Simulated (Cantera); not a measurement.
Feed: 1 mol CHF3, 0.014 mol F2, at 2148.15 K and 1700 Pa.

Cantera equilibrium calculation (NASA polynomials, part measured and part estimated; ideal gas, pure solids and liquids). Candidate condensed phases: C, C6H6, C7H8, C8H18; 95 gas species. Gases not in the tables: C2F6 and larger saturated fluorocarbons. Rates play no part.

Base state: HF 0.591, CF4 0.217, CF2 0.124, F 0.0610, CF3 0.00648, CF 0.000558 (mole fractions); condensed: C(graphite).

Task: What changes in the equilibrium state with this change: temperature from 2148.15 K to 3200 K?

Result: 
```
species             before     after
----------------  --------  --------
F                   0.0610     0.538
HF                   0.591     0.277
CF                0.000558    0.0702
CF4                  0.217   7.15e-8
C3                 4.84e-8    0.0605
C                  3.49e-8    0.0136
H                  7.14e-6    0.0208
CF2                  0.124   0.00904
C2                 4.19e-9   0.00835
C5                   <1e-9   0.00115
C2H                  <1e-9  0.000293
C(graphite), mol     0.410         0
```
